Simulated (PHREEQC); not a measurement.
PHREEQC input (ion-association model, phreeqc.dat):

```
SOLUTION 1
  temp 25
  units mmol/kgw
  pH 7 charge
  N(5) 30
  Cl 1.01
  Al 0.19
  Mg 0.22
END
```

Output (species under 1e-12 mol/kgw left out):

```
Initial solution 1.

-----------------------------Solution composition------------------------------

	Elements           Molality       Moles

	Al                1.900e-04   1.900e-04
	Cl                1.010e-03   1.010e-03
	Mg                2.200e-04   2.200e-04
	N(5)              3.000e-02   3.000e-02

----------------------------Description of solution----------------------------

                                       pH  =   1.582      Charge balance
                                       pe  =   4.000
    Specific Conductance (µS/cm,  25°C)  = 11363
                        Density (g/cm³)  =   0.99808
                               Volume (L)  =   1.00386
                        Activity of water  =   0.999
                 Ionic strength (mol/kgw)  =   3.180e-02
                       Mass of water (kg)  =   1.000e+00
                 Total alkalinity (eq/kg)  =  -3.000e-02
                       Temperature (°C)  =  25.00
                  Electrical balance (eq)  =   5.186e-17
 Percent error, 100*(Cat-|An|)/(Cat+|An|)  =   0.00
                               Iterations  =  14
                                  Total H  = 1.110424e+02
                                  Total O  = 5.559622e+01

----------------------------Distribution of species----------------------------

                                               Log       Log       Log    mole V
   Species          Molality    Activity  Molality  Activity     Gamma  cm³/mol

   H+              3.000e-02   2.616e-02    -1.523    -1.582    -0.060      0.00
   H2O             5.551e+01   9.990e-01     1.744    -0.000     0.000     18.07
Al            1.900e-04
   Al+3            1.900e-04   5.529e-05    -3.721    -4.257    -0.536    -41.53
   AlOH+2          3.964e-08   2.098e-08    -7.402    -7.678    -0.276    -27.36
   Al(OH)2+        7.362e-12   6.279e-12   -11.133   -11.202    -0.069     (0)
Cl            1.010e-03
   Cl-             1.010e-03   8.509e-04    -2.996    -3.070    -0.074     18.21
Mg            2.200e-04
   Mg+2            2.200e-04   1.185e-04    -3.658    -3.926    -0.269    -21.41
N(5)          3.000e-02
   NO3-            3.000e-02   2.511e-02    -1.523    -1.600    -0.077     29.63

------------------------------Saturation indices-------------------------------

  Phase               SI** log IAP   log K(298 K,   1 atm)

  Al(OH)3(a)      -10.31      0.49   10.80  Al(OH)3
  Gibbsite         -7.62      0.49    8.11  Al(OH)3
  H2(g)           -11.21    -14.31   -3.10  H2
  H2O(g)           -1.50     -0.00    1.50  H2O
  O2(g)           -60.86    -63.75   -2.89  O2

**For a gas, SI = log10(fugacity). Fugacity = pressure * phi / 1 atm.
  For ideal gases, phi = 1.
```

No solid was allowed to form. Rows of some solids may be left out of the saturation table. The pe isn't typed and stays at its default of 4, so the indices of metals, sulfur and redox gases mean little.
